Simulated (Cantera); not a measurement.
Input: 1 mol Fe, 0.82 mol H2S, 1 mol H2, a varied amount of SO2, at 1.00 mbar.

These are equilibrium values from Cantera (NASA tables, ideal gas, pure condensed phases), not measurements of a reactor. Candidate condensed phases: Fe, FeO, Fe(OH)2, Fe(OH)3, FeS, FeSO4, FeS2, Fe2O3, Fe2(SO4)3, Fe3O4, H2O, H2SO4, S; 22 gas species. Mutual solubility and eutectic melting of coexisting phases are not modelled. The tables' stoichiometric FeO is somewhat more stable than real wüstite, so its field is too wide. FeO, FeS: taken at fixed stoichiometry. Equilibrium is a limit: real reactors are often held back by kinetics, nucleation or transport.

Stable condensed phases, one row left out:

```
T in K \ n(SO2) in mol
          0.1 0.13 0.16 0.21 0.27 0.35 0.44 0.57 0.73
   1225     A    A    A    B    B    B    B    B    B
   1200     A    A    A    B    B    B    B    B    B
   1175     A    A    A    B    B    B    B    B    B
   1150     A    A    A    B    B    B    B    B    B
   1125     A    A    A    B    B    B    B    B    B
   1075     A    A    C    B    B    B    B    B    B
   1050     A    A    C    B    B    B    B    B    B
   1025     A    A    D    B    B    B    B    B    B
   1000     A    A    D    B    B    B    B    B    B
    975     A    A    D    B    B    B    B    B    B
    950     A    C    D    B    B    B    B    B    B
    925     A    C    D    B    B    B    B    B    B
```

A: Fe + FeS; B: FeS; C: Fe + FeO + FeS; D: FeO + FeS.

Problem. Give the row for 1100 K.

Solution. 0.1: Fe + FeS; 0.13: Fe + FeS; 0.16: Fe + FeS; 0.21: FeS; 0.27: FeS; 0.35: FeS; 0.44: FeS; 0.57: FeS; 0.73: FeS.
